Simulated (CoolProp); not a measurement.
A single-stage vapour-compression cycle with CHF3 (R23): evaporating at 219.15 K (dew point), condensing at 253.15 K (bubble point), superheat 8 K, subcooling 2 K, compressor efficiency 0.75, no pressure losses. Each further row changes one setting.

The numbers come from the reference Helmholtz-energy equation of state, Penoncello 2003 in CoolProp.

```
case                              cooling COP  pressure ratio  discharge temperature (K)  refrigerating effect (kJ/kg)  volumetric capacity (kJ/m³)
--------------------------------  -----------  --------------  -------------------------  ----------------------------  ---------------------------
as stated                                3.94            3.44                      300.2                           176                         2900
evaporating temperature 224.15 K         4.83            2.80                      293.1                             …                            …
condensing temperature 248.15 K             …            2.93                      290.2                           184                         3030
subcooling 7 K                           4.11            3.44                      300.2                           184                         3030
superheat 18 K                           3.88            3.44                          …                           184                         2860
compressor efficiency 0.65               3.42            3.44                          …                           176                         2900
```

Problem. Fill in the missing entries.

Solution. 
- evaporating temperature 224.15 K, refrigerating effect (kJ/kg): 178
- evaporating temperature 224.15 K, volumetric capacity (kJ/m³): 3580
- condensing temperature 248.15 K, cooling COP: 4.77
- superheat 18 K, discharge temperature (K): 312.4
- compressor efficiency 0.65, discharge temperature (K): 308.2
